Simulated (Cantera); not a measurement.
Feed: 1 mol SiHCl3, 0.14 mol CH4, a varied amount of H2, equilibrated at 0.00490 bar.

Equilibrium computed with Cantera from the NASA thermochemical tables; the gas is ideal and each condensed phase is pure. Candidate condensed phases: C, C6H6, C7H8, C8H18, Si, SiC; 109 gas species. The tables' values for SiCl3 are old estimates. The numbers say what is thermodynamically allowed, not how fast it happens.

Problem. What condenses at these points (T in °C, n(H2) in mol): (1852, 98); (1952, 120); (1877, 230); (2027, 72); (2077, 98)?

Solution. 
```json
[
 {"T (°C)": "1852", "n(H2) in mol": "98", "condensed phases": "SiC", "Si condensed (%)": "3.7"},
 {"T (°C)": "1952", "n(H2) in mol": "120", "condensed phases": "gas only", "Si condensed (%)": "0.0"},
 {"T (°C)": "1877", "n(H2) in mol": "230", "condensed phases": "gas only", "Si condensed (%)": "0.0"},
 {"T (°C)": "2027", "n(H2) in mol": "72", "condensed phases": "gas only", "Si condensed (%)": "0.0"},
 {"T (°C)": "2077", "n(H2) in mol": "98", "condensed phases": "gas only", "Si condensed (%)": "0.0"}
]
```
